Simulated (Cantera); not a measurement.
Source: NASA polynomial tables (part measured, part estimated), evaluated in Cantera. Values are per mole of reaction as written; species without (g) are pure solids or liquids, kept so even where they would boil at 1 bar.

6 Si3N4 + 7 O3(g) → 9 Si2N2O + 6 NO2(g), with ΔH° = -4846.2 kJ and ΔS° = -495.6 J/K at 300 K.

Task: How far is the shortcut ΔG° ≈ ΔH°(300 K) − T·ΔS°(300 K) from the full temperature-dependent value at 1900, 1925, 1950, 1975, 2000 K?

Result: 
```csv
T (K),shortcut (kJ),full (kJ),difference (kJ),difference in log10 K
1900,-3904.6,-4023.7,119.1,-3.27
1925,-3892.2,-4013.6,121.4,-3.29
1950,-3879.8,-4003.6,123.7,-3.31
1975,-3867.4,-3993.5,126.1,-3.33
2000,-3855.0,-3983.4,128.4,-3.35
```
The shortcut ignores the heat-capacity change of the reaction.
